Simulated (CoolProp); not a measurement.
The fluid at 298.15 K and 14.1 MPa (liquid) is heated at constant pressure to 330.5 K. The same conditions are run with several fluids, on thermodynamics alone (safety and materials aside).

The numbers come from the reference Helmholtz-energy equation of state of each fluid (m-xylene: Zhou 2012; dimethyl carbonate: Zhou 2011; R236FA: Pan 2012; isopentane: Lemmon 2006; octamethyltrisiloxane (MDM): Thol 2017) in CoolProp.

**Question.** Rank m-xylene, dimethyl carbonate, R236FA, isopentane, octamethyltrisiloxane (MDM) by heat (kJ/kg), highest first.

**Answer.** isopentane (74.4), dimethyl carbonate (59.6), octamethyltrisiloxane (MDM) (58.3), m-xylene (56.6), R236FA (39.2)

```csv
fluid,final density (kg/m³)
m-xylene,844
dimethyl carbonate,1040
R236FA,1330
isopentane,604
octamethyltrisiloxane (MDM),805
```
